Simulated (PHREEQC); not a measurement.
PHREEQC input (ion-association model, phreeqc.dat):

```
SOLUTION 1
  temp 25
  units mmol/kgw
  pH 2.14
  pe 11
  Na 9.49
  K 0.121
  Ca 0.66
  Mg 3.1
  Cl 5.49
  S(6) 12.9
  Ba 0.00711
  Cu(2) 0.00215
END
```

Output (species under 1e-10 mol/kgw left out):

```
Initial solution 1.

-----------------------------Solution composition------------------------------

	Elements           Molality       Moles

	Ba                7.110e-06   7.110e-06
	Ca                6.600e-04   6.600e-04
	Cl                5.490e-03   5.490e-03
	Cu(2)             2.150e-06   2.150e-06
	K                 1.210e-04   1.210e-04
	Mg                3.100e-03   3.100e-03
	Na                9.490e-03   9.490e-03
	S(6)              1.290e-02   1.290e-02

----------------------------Description of solution----------------------------

                                       pH  =   2.140
                                       pe  =  11.000
    Specific Conductance (µS/cm,  25°C)  = 4768
                        Density (g/cm³)  =   0.99850
                               Volume (L)  =   1.00327
                        Activity of water  =   0.999
                 Ionic strength (mol/kgw)  =   3.460e-02
                       Mass of water (kg)  =   1.000e+00
                 Total alkalinity (eq/kg)  =  -1.178e-02
                       Temperature (°C)  =  25.00
                  Electrical balance (eq)  =  -2.356e-03
 Percent error, 100*(Cat-|An|)/(Cat+|An|)  =  -4.90
                               Iterations  =   5
                                  Total H  = 1.110242e+02
                                  Total O  = 5.555782e+01

----------------------------Distribution of species----------------------------

                                               Log       Log       Log    mole V
   Species          Molality    Activity  Molality  Activity     Gamma  cm³/mol

   H+              8.341e-03   7.244e-03    -2.079    -2.140    -0.061      0.00
   H2O             5.551e+01   9.993e-01     1.744    -0.000     0.000     18.07
Ba            7.110e-06
   BaSO4           3.597e-06   3.625e-06    -5.444    -5.441     0.003     (0)
   Ba+2            3.513e-06   1.762e-06    -5.454    -5.754    -0.300    -12.30
Ca            6.600e-04
   Ca+2            4.724e-04   2.451e-04    -3.326    -3.611    -0.285    -17.71
   CaSO4           1.775e-04   1.789e-04    -3.751    -3.747     0.003      7.50
   CaHSO4+         1.012e-05   8.519e-06    -4.995    -5.070    -0.075     (0)
Cl            5.490e-03
   Cl-             5.490e-03   4.597e-03    -2.260    -2.337    -0.077     18.22
   CuCl+           1.157e-08   9.704e-09    -7.937    -8.013    -0.076      0.79
Cu(2)         2.150e-06
   Cu+2            1.486e-06   7.842e-07    -5.828    -6.106    -0.278    -26.20
   CuSO4           6.520e-07   6.572e-07    -6.186    -6.182     0.003     13.09
   CuCl+           1.157e-08   9.704e-09    -7.937    -8.013    -0.076      0.79
K             1.210e-04
   K+              1.177e-04   9.840e-05    -3.929    -4.007    -0.078      9.14
   KSO4-           3.344e-06   2.838e-06    -5.476    -5.547    -0.071     34.25
Mg            3.100e-03
   Mg+2            2.061e-03   1.089e-03    -2.686    -2.963    -0.277    -21.40
   MgSO4           1.039e-03   1.048e-03    -2.983    -2.980     0.003      5.84
Na            9.490e-03
   Na+             9.299e-03   7.859e-03    -2.032    -2.105    -0.073     -1.26
   NaSO4-          1.905e-04   1.617e-04    -3.720    -3.791    -0.071     15.10
S(6)          1.290e-02
   SO4-2           8.041e-03   4.105e-03    -2.095    -2.387    -0.292     15.09
   HSO4-           3.434e-03   2.891e-03    -2.464    -2.539    -0.075     40.42
   MgSO4           1.039e-03   1.048e-03    -2.983    -2.980     0.003      5.84
   NaSO4-          1.905e-04   1.617e-04    -3.720    -3.791    -0.071     15.10
   CaSO4           1.775e-04   1.789e-04    -3.751    -3.747     0.003      7.50
   CaHSO4+         1.012e-05   8.519e-06    -4.995    -5.070    -0.075     (0)
   BaSO4           3.597e-06   3.625e-06    -5.444    -5.441     0.003     (0)
   KSO4-           3.344e-06   2.838e-06    -5.476    -5.547    -0.071     34.25
   CuSO4           6.520e-07   6.572e-07    -6.186    -6.182     0.003     13.09

------------------------------Saturation indices-------------------------------

  Phase               SI** log IAP   log K(298 K,   1 atm)

  Barite            1.70     -8.14   -9.84  BaSO4
  Gypsum           -1.42     -6.00   -4.58  CaSO4:2H2O
  H2(g)           -26.33    -29.43   -3.10  H2
  H2O(g)           -1.50     -0.00    1.50  H2O
  Halite           -6.01     -4.44    1.57  NaCl
  O2(g)           -30.63    -33.52   -2.89  O2
  Sylvite          -7.24     -6.34    0.90  KCl

**For a gas, SI = log10(fugacity). Fugacity = pressure * phi / 1 atm.
  For ideal gases, phi = 1.
```

Precipitation was switched off in this run. Examples of supersaturated solids here: Barite. Others may be too. Rows of some solids may be left out of the saturation table.
